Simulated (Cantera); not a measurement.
A Cantera script and its output.

```python
import numpy as np
import cantera as ct

gas = ct.Solution("gri30.yaml")
gas.TPX = 500, 100000, {'CH4': 1, 'H2': 0.43, 'O2': 2.99, 'N2': 11.3}
flame = ct.FreeFlame(gas, width=0.04)
flame.set_refine_criteria(ratio=3, slope=0.08, curve=0.16)
flame.transport_model = "mixture-averaged"
flame.solve(loglevel=0, auto=True)
z, T = flame.grid, flame.T
thick = (T[-1] - T[0]) / np.gradient(T, z).max()
show = ['CH4', 'H2', 'O2', 'CH2O', 'N2O', 'H2O2']
print(f"laminar burning velocity  {flame.velocity[0] * 100:.3f} cm/s")
print(f"burnt temperature         {T[-1]:.1f} K")
print(f"thermal thickness         {thick * 1e3:.4f} mm")
print(f"grid points               {len(z)}")
z0 = z[flame.heat_release_rate.argmax()]
print(f"{'z/mm':>9s}{'T/K':>9s}{'u/(m/s)':>9s}" + "".join(f"{s:>11s}" for s in show))
rows = []
for k in (-3, -2, -1.5, -1, -0.5, -0.25, 0, 0.25, 0.5, 1, 2, 4, 8):
    zz = z0 + k * thick
    rows.append([k * thick, np.interp(zz, z, T), np.interp(zz, z, flame.velocity),
                 *(np.interp(zz, z, flame.X[gas.species_index(s)]) for s in show)])
    print(f"{rows[-1][0] * 1e3:9.3f}{rows[-1][1]:9.1f}{rows[-1][2]:9.3f}" + "".join(f"{x:11.3e}" for x in rows[-1][3:]))
```

It prints:

```
laminar burning velocity  79.447 cm/s
burnt temperature         2062.0 K
thermal thickness         0.3950 mm
grid points               138
     z/mm      T/K  u/(m/s)        CH4         H2         O2       CH2O        N2O       H2O2
   -1.185    500.2    0.794  6.363e-02  2.692e-02  1.903e-01  4.571e-08  4.070e-13  1.364e-08
   -0.790    501.9    0.797  6.360e-02  2.603e-02  1.904e-01  9.728e-07  9.332e-12  2.063e-07
   -0.593    508.6    0.807  6.333e-02  2.492e-02  1.902e-01  6.485e-06  6.682e-11  1.069e-06
   -0.395    553.7    0.878  6.117e-02  2.267e-02  1.878e-01  6.386e-05  7.860e-10  6.933e-06
   -0.198    859.7    1.368  4.576e-02  1.877e-02  1.650e-01  5.174e-04  1.243e-08  2.247e-05
   -0.099   1210.6    1.936  2.655e-02  1.643e-02  1.329e-01  7.589e-04  3.729e-08  1.580e-05
    0.000   1557.6    2.501  6.916e-03  1.276e-02  9.348e-02  5.306e-04  8.851e-08  1.784e-06
    0.099   1711.4    2.746  5.791e-04  8.025e-03  7.014e-02  8.434e-05  1.601e-07  6.666e-07
    0.198   1769.0    2.829  2.801e-05  5.840e-03  6.197e-02  4.916e-06  2.136e-07  5.624e-07
    0.395   1839.5    2.926  8.903e-08  4.823e-03  5.691e-02  1.816e-08  2.579e-07  4.248e-07
    0.790   1919.0    3.037  3.294e-12  3.653e-03  5.381e-02  9.897e-12  2.986e-07  2.843e-07
    1.580   1987.6    3.133  2.025e-18  2.149e-03  5.196e-02  3.006e-12  3.550e-07  1.807e-07
    3.160   2032.1    3.195  5.262e-20  1.044e-03  5.098e-02  7.720e-13  3.733e-07  1.165e-07
```

Detailed kinetics in Cantera: GRI-Mech 3.0 (53 species, 325 reactions). Burning velocities carry a grid error of a few per cent, more on coarse grids.
